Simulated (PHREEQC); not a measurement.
2.6 g of hydrous ferric oxide (600 m²/g; 0.2 weak and 0.005 strong sites per Fe, Dzombak-Morel constants, diffuse double layer) in 1 kg of water with 0.01 mol/kgw of an inert sodium salt and 0.0038 mol Na2SO4 and 0.00022 mol NaAsO2, at 25 °C; the pH is set by adding NaOH or the inert anion's acid. The system is closed to oxygen. No CO2 enters from the air. Precipitation was switched off in this run.

Base run: PHREEQC, ion-association model, wateq4f.dat. Each further column changes one thing. The table gives S sorbed (%).

```tsv
pH	base	background salt from 0.01 to 0.001 mol/kgw	oxide from 2.6 to 13 g/kgw
3	69.5	?	100.0
3.75	68.3	?	100.0
4.88	62.8	64.8	99.9
5.62	51.5	53.3	99.5
6.38	33.5	35.0	?
7.12	15.4	16.4	?
8.25	0.8	0.9	?
9	0.0	0.0	0.2
```

Q: Fill in the missing entries.

A: 
- 3, background salt from 0.01 to 0.001 mol/kgw: 71.6
- 3.75, background salt from 0.01 to 0.001 mol/kgw: 70.4
- 6.38, oxide from 2.6 to 13 g/kgw: 93.4
- 7.12, oxide from 2.6 to 13 g/kgw: 59.4
- 8.25, oxide from 2.6 to 13 g/kgw: 4.0

The oxide is taken as insoluble; below pH 4 it would dissolve.
